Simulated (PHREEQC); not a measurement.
A solution holds 0.0019 mol/kgw HF, 0.14 mol/kgw (NH4)2SiF6, 6.6e-05 mol/kgw H3AsO4 and 0.045 mol/kgw HCl, at 25 °C. It is in equilibrium with CO2 at log p = 0 (atm). Otherwise closed; pH follows from the charge balance.

Computed with PHREEQC (ion-association model, wateq4f.dat).

Precipitation was switched off in this run.

Task: Estimate the pH, ionic strength.

Result: pH 1.48; ionic strength 0.462 mol/kgw.

Task: In which forms is As present?

Result: H3AsO4 81 %, H2AsO4- 19 % of the As.

Saturation is exceeded, for instance for Quartz (slow to form), Chalcedony (slow to form); the values hold only as long as no solid forms. Carbamate, which ammonia and carbonate form, is missing from the database. SiF6-2 is the database's only silicon fluoride.
